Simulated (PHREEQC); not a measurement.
Part of a PHREEQC output (ion-association model, phreeqc.dat) (species under 1e-09 mol/kgw left out):

```
Initial solution 1.

-----------------------------Solution composition------------------------------

	Elements           Molality       Moles

	Cl                8.740e-01   8.740e-01
	Mg                2.700e-02   2.700e-02
	Na                8.205e-01   8.205e-01
	P                 2.700e-04   2.700e-04

----------------------------Description of solution----------------------------

                                       pH  =   7.507      Charge balance
                                       pe  =   4.000
    Specific Conductance (µS/cm,  30°C)  = 78547
                        Density (g/cm³)  =   1.02959
                               Volume (L)  =   1.02034
                        Activity of water  =   0.971
                 Ionic strength (mol/kgw)  =   9.013e-01
                       Mass of water (kg)  =   1.000e+00
                 Total alkalinity (eq/kg)  =   2.700e-04
                       Temperature (°C)  =  30.00
                  Electrical balance (eq)  =  -1.880e-16
 Percent error, 100*(Cat-|An|)/(Cat+|An|)  =  -0.00
                               Iterations  =   8
                                  Total H  = 1.110127e+02
                                  Total O  = 5.550730e+01

----------------------------Distribution of species----------------------------

                                               Log       Log       Log    mole V
   Species          Molality    Activity  Molality  Activity     Gamma  cm³/mol

   OH-             7.835e-07   4.579e-07    -6.106    -6.339    -0.233     -2.06
   H+              4.179e-08   3.112e-08    -7.379    -7.507    -0.128      0.00
   H2O             5.551e+01   9.707e-01     1.744    -0.013     0.000     18.09
Cl            8.740e-01
   Cl-             8.740e-01   5.346e-01    -0.058    -0.272    -0.213     19.04
Mg            2.700e-02
   Mg+2            2.688e-02   7.785e-03    -1.571    -2.109    -0.538    -20.38
   MgHPO4          9.617e-05   1.184e-04    -4.017    -3.927     0.090     (0)
   MgPO4-          1.497e-05   9.849e-06    -4.825    -5.007    -0.182     (0)
   MgH2PO4+        3.865e-06   2.544e-06    -5.413    -5.595    -0.182     (0)
   MgOH+           1.992e-06   1.375e-06    -5.701    -5.862    -0.161     (0)
Na            8.205e-01
   Na+             8.205e-01   5.934e-01    -0.086    -0.227    -0.141     -0.16
   NaHPO4-         3.289e-05   2.164e-05    -4.483    -4.665    -0.182    101.92
P             2.700e-04
   HPO4-2          1.082e-04   1.871e-05    -3.966    -4.728    -0.762     10.16
   MgHPO4          9.617e-05   1.184e-04    -4.017    -3.927     0.090     (0)
   NaHPO4-         3.289e-05   2.164e-05    -4.483    -4.665    -0.182    101.92
   MgPO4-          1.497e-05   9.849e-06    -4.825    -5.007    -0.182     (0)
   H2PO4-          1.386e-05   9.122e-06    -4.858    -5.040    -0.182     35.09
   MgH2PO4+        3.865e-06   2.544e-06    -5.413    -5.595    -0.182     (0)
   PO4-3           2.686e-08   2.990e-10    -7.571    -9.524    -1.953    -16.50

------------------------------Saturation indices-------------------------------

  Phase               SI** log IAP   log K(303 K,   1 atm)

  H2(g)           -23.07    -26.19   -3.11  H2
  H2O(g)           -1.39     -0.01    1.38  H2O
  Halite           -2.07     -0.50    1.57  NaCl
  O2(g)           -35.52    -38.45   -2.93  O2

**For a gas, SI = log10(fugacity). Fugacity = pressure * phi / 1 atm.
  For ideal gases, phi = 1.
```

Task: What share of the P does its main species hold, and what mean charge does dissolved P carry?

Result: HPO4-2 holds 40 % of the P; over all its species the charge per P is -1.02.

This is a speciation only: nothing precipitates in the calculation. The ionic strength is past about 0.7 mol/kgw, beyond the range of this activity model, so the values are rough. Rows of some solids may be left out of the saturation table. The pe isn't typed and stays at its default of 4, so the indices of metals, sulfur and redox gases mean little.
